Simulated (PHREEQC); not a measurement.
30 mol of Halite (NaCl) is brought to equilibrium with 1 kg of water holding 1.4 mol/kgw KCl, with rising amounts of KHSO4, at 25 °C. The system is closed to CO2. Only these solids could form: Halite, Arcanite, Glaserite, Mirabilite, Misenite, Sylvite, Thenardite.

Computed with PHREEQC (Pitzer model, pitzer.dat).

```tsv
KHSO4 added (mol)	pH	dissolved Na (mol/kgw)	dissolved Cl (mol/kgw)	HSO4- (mol/kgw)	SO4-2 (mol/kgw)
0	6.42	5.43	6.83	0	0
0.025	0.82	5.43	6.83	0.00591	0.0191
0.05	[?]	5.42	6.82	0.0174	0.0326
0.075	0.45	5.41	6.81	0.0313	0.0437
0.1	0.36	5.41	6.81	0.0467	0.0533
0.125	0.30	5.41	6.81	0.0632	0.0618
0.15	0.24	5.40	6.80	0.0805	0.0695
0.175	0.20	5.40	6.80	0.0983	[?]
0.2	0.16	5.40	6.80	0.117	0.0833
0.225	0.12	5.39	6.79	0.135	[?]
0.25	0.09	5.39	6.79	0.155	0.0954
0.275	0.06	5.39	6.79	0.174	0.101
0.3	0.04	5.39	6.79	0.194	0.106
```

Task: Complete the blanks.

Result: 
- 0.05, pH: 0.58
- 0.175, SO4-2 (mol/kgw): 0.0767
- 0.225, SO4-2 (mol/kgw): 0.0895

In brines, pH and single-ion activities rest on the MacInnes convention.
